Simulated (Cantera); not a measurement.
**Dilute partial oxidation**

An isothermal, constant-pressure homogeneous reactor starts with 0.859 % CH4, 0.415 % O2, 98.7 % N2, at 1175 K and 1.90 bar.

Model: GRI-Mech 3.0 (53 species, 325 reactions), integrated in Cantera.

```
t (s)       x CH4      x O2    x H2O2   x NO2     x CH2    x CH2O
--------  -------  --------  --------  ------  --------  --------
0.000400  0.00859   0.00415  7.07e-12  <1e-12    <1e-12  1.00e-11
0.00155   0.00859   0.00415  3.74e-11  <1e-12    <1e-12  1.66e-10
0.00598   0.00859   0.00415  1.12e-10  <1e-12    <1e-12   3.28e-9
0.0231    0.00859   0.00415  1.31e-10  <1e-12    <1e-12   6.56e-8
0.0894    0.00859   0.00415  1.23e-10  <1e-12    <1e-12   5.66e-7
0.346     0.00858   0.00414  1.77e-10  <1e-12    <1e-12   2.67e-6
1.34      0.00855   0.00412  3.98e-10  <1e-12    <1e-12   1.06e-5
5.17      0.00822   0.00393  8.98e-10  <1e-12  1.23e-12   2.13e-5
20.0      0.00416  0.000182  1.20e-10  <1e-12  3.24e-11   1.50e-6
```
x: mole fraction; the columns are a selection and need not sum to one.

Equilibrium at this temperature and pressure: CH4 0.000139, O2 <1e-12, H2O2 <1e-12, NO2 <1e-12, CH2 <1e-12, CH2O 1.28e-10 (gas phase only).
